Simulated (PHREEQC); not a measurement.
PHREEQC input (ion-association model, wateq4f.dat):

```
SOLUTION_SPECIES
  PO4-3 + 3H+ = H3PO4  # constants of phreeqc.dat
    -log_k 21.721
    -delta_h -10.1 kJ
SOLUTION 1
  temp 25
  units mmol/kgw
  pH 7 charge
  As(3) 0.49
  Na 9.38
  P 2.9
  C(4) 1 CO2(g) 0
END
```

Output (species under 1e-10 mol/kgw left out):

```
Initial solution 1.

-----------------------------Solution composition------------------------------

	Elements           Molality       Moles

	As(3)             4.900e-04   4.900e-04
	C(4)              4.036e-02   4.036e-02  Equilibrium with CO2(g)
	Na                9.380e-03   9.380e-03
	P                 2.900e-03   2.900e-03

----------------------------Description of solution----------------------------

                                       pH  =   5.582      Charge balance
                                       pe  =   4.000
                        Activity of water  =   0.999
                 Ionic strength (mol/kgw)  =   9.444e-03
                       Mass of water (kg)  =   1.000e+00
                 Total alkalinity (eq/kg)  =   6.480e-03
                       Total CO2 (mol/kg)  =   4.036e-02
                       Temperature (°C)  =  25.00
                  Electrical balance (eq)  =   6.490e-13
 Percent error, 100*(Cat-|An|)/(Cat+|An|)  =   0.00
                               Iterations  =   8
                                  Total H  = 1.110260e+02
                                  Total O  = 5.560641e+01

----------------------------Distribution of species----------------------------

                                               Log       Log       Log    mole V
   Species          Molality    Activity  Molality  Activity     Gamma  cm³/mol

   H+              2.863e-06   2.620e-06    -5.543    -5.582    -0.039      0.00
   OH-             4.231e-09   3.818e-09    -8.374    -8.418    -0.045     (0)
   H2O             5.551e+01   9.991e-01     1.744    -0.000     0.000     18.07
As(3)         4.900e-04
   H3AsO3          4.899e-04   4.909e-04    -3.310    -3.309     0.001     (0)
   H2AsO3-         1.467e-07   1.327e-07    -6.834    -6.877    -0.044     (0)
   H4AsO3+         7.047e-10   6.372e-10    -9.152    -9.196    -0.044     (0)
C(4)          4.036e-02
   CO2             3.397e-02   3.405e-02    -1.469    -1.468     0.001     (0)
   HCO3-           6.365e-03   5.775e-03    -2.196    -2.238    -0.042     (0)
   NaHCO3          2.743e-05   2.749e-05    -4.562    -4.561     0.001     (0)
   CO3-2           1.526e-07   1.034e-07    -6.816    -6.986    -0.169     (0)
   NaCO3-          1.796e-08   1.630e-08    -7.746    -7.788    -0.042     (0)
Na            9.380e-03
   Na+             9.351e-03   8.465e-03    -2.029    -2.072    -0.043     (0)
   NaHCO3          2.743e-05   2.749e-05    -4.562    -4.561     0.001     (0)
   NaHPO4-         1.099e-06   9.967e-07    -5.959    -6.001    -0.042     (0)
   NaCO3-          1.796e-08   1.630e-08    -7.746    -7.788    -0.042     (0)
P             2.900e-03
   H2PO4-          2.808e-03   2.548e-03    -2.552    -2.594    -0.042     (0)
   HPO4-2          8.951e-05   6.038e-05    -4.048    -4.219    -0.171     (0)
   NaHPO4-         1.099e-06   9.967e-07    -5.959    -6.001    -0.042     (0)
   H3PO4           9.806e-07   9.828e-07    -6.009    -6.008     0.001     (0)

------------------------------Saturation indices-------------------------------

  Phase               SI** log IAP   log K(298 K,   1 atm)

  Arsenolite       -5.24     -6.62   -1.38  As2O3
  As_native       -19.52    -32.05  -12.53  As
  Claudetite       -5.28     -6.62   -1.34  As2O3
  CO2(g)           -0.00     -1.47   -1.47  CO2
  H2(g)           -19.16    -22.31   -3.15  H2
  H2O(g)           -1.51     -0.00    1.51  H2O
  Nahcolite        -3.76     -4.31   -0.55  NaHCO3
  Natron           -9.82    -11.13   -1.31  Na2CO3:10H2O
  O2(g)           -44.86    -47.75   -2.89  O2
  Thermonatrite   -11.26    -11.13    0.12  Na2CO3:H2O
  Trona           -14.65    -15.44   -0.80  NaHCO3:Na2CO3:2H2O

**For a gas, SI = log10(fugacity). Fugacity = pressure * phi / 1 atm.
  For ideal gases, phi = 1.
```

No solid was allowed to form. H3PO4, which wateq4f.dat lacks, is added to it with the constant of phreeqc.dat. Rows of some solids may be left out of the saturation table. The pe isn't typed and stays at its default of 4, so the indices of metals, sulfur and redox gases mean little.
